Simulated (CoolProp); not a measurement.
A single-stage vapour-compression cycle with the fluid: evaporating at 290.15 K (dew point), condensing at 326.15 K (bubble point), superheat 8 K, subcooling 2 K, compressor efficiency 0.8, no pressure losses. The same conditions are run with several fluids, on thermodynamics alone (safety and materials aside).

Model: reference Helmholtz-energy equation of state of each fluid (R227EA: Lemmon 2016; isohexane: Lemmon 2006; R1234yf: Lemmon 2022; chloromethane (R40): Thol 2014; R1233zd(E): Akasaka 2022; R22: Kamei 1995), in CoolProp.

```tsv
fluid	cooling COP	pressure ratio	discharge temperature (K)	refrigerating effect (kJ/kg)	volumetric capacity (kJ/m³)
R227EA	4.99	2.80	328.0	81.6	2210
isohexane	5.70	3.99	329.2	288	204
R1234yf	5.04	2.58	334.6	111	3180
chloromethane (R40)	5.57	2.66	374.8	335	3380
R1233zd(E)	5.69	3.31	337.4	160	849
R22	5.20	2.49	354.8	153	5150
```
